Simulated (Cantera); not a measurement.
A freely propagating, adiabatic, planar premixed flame of CO : H2 : CH4 : O2 : N2 = 1 : 0.047 : 0.12 : 0.636 : 2.8 (molar parts), unburnt at 375 K and 4.10 bar; mixture-averaged transport, grid criteria slope 0.08 and curve 0.16, no radiation.

Computed with Cantera and GRI-Mech 3.0 (53 species, 325 reactions). Burning velocities carry a grid error of a few per cent, more on coarse grids.

Problem. What does this change do: inlet temperature 375 to 675 K?

Solution. 
```csv
quantity,before,after
laminar burning velocity,56.1 cm/s,168 cm/s
thermal thickness,0.117 mm,0.107 mm
peak x(H2O2),9.73e-5,5.25e-5
peak x(C2H2),3.80e-7,6.72e-7
peak x(CH2CO),1.12e-5,1.36e-5
```

Problem. What does this change do: inlet temperature 375 to 450 K?

Solution. 
| quantity | before | after |
|---|---|---|
| laminar burning velocity | 56.1 cm/s | 76.6 cm/s |
| thermal thickness | 0.117 mm | 0.114 mm |
| peak x(H2O2) | 9.73e-5 | 8.39e-5 |
| peak x(C2H2) | 3.80e-7 | 4.30e-7 |
| peak x(CH2CO) | 1.12e-5 | 1.17e-5 |
